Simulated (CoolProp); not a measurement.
Computed with CoolProp (reference Helmholtz-energy equation of state, Akasaka 2012).

Problem. For CF3OCH3 (HFE-143m), give the phase and the cp (kJ/(kg K)), cv (kJ/(kg K)), speed of sound (m/s), isothermal compressibility (1/MPa) at 389.4 K and 0.354 MPa.

Solution. 
- 389.4 K and 0.354 MPa: gas; cp 1.10, cv 0.998, speed of sound 182, isothermal compressibility 2.92
